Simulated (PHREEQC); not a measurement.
Make-up at 25 °C: 0.012 mol/kgw Na2SO4 and 0.00013 mol/kgw MgSO4. Closed to the air; pH follows from the charge balance.

Model: ion-association model, wateq4f.dat, run in PHREEQC.

Question: Give the saturation index SI = log(IAP/K) of Epsomite (MgSO4:7H2O), Mirabilite (Na2SO4:10H2O), before anything precipitates. Which could form?

Answer: Epsomite -4.50; Mirabilite -4.54. All of them are undersaturated.

A positive SI says that a solid can form, not how fast.
